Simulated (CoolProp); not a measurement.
The fluid at 372.78 K and 1.79 MPa is throttled through a valve to 1.18 MPa with no heat exchange. The same conditions are run with several fluids, on thermodynamics alone (safety and materials aside).

Values from CoolProp's reference Helmholtz-energy equation of state of each fluid (R123: Younglove 1994; m-xylene: Zhou 2012; dodecamethylcyclohexasiloxane (D6): Colonna 2008; octamethylcyclotetrasiloxane (D4): Thol 2015; n-dodecane: Lemmon 2004).

```
fluid                               temperature change (K)  final density (kg/m³)
----------------------------------  ----------------------  ---------------------
R123                                                  -0.0             (withheld)
m-xylene                                              +0.2             (withheld)
dodecamethylcyclohexasiloxane (D6)                    +0.2             (withheld)
octamethylcyclotetrasiloxane (D4)                     +0.2             (withheld)
n-dodecane                                            +0.2                    691
```

Complete the blanks.


- R123, final density (kg/m³): 1250
- m-xylene, final density (kg/m³): 794
- dodecamethylcyclohexasiloxane (D6), final density (kg/m³): 890
- octamethylcyclotetrasiloxane (D4), final density (kg/m³): 866
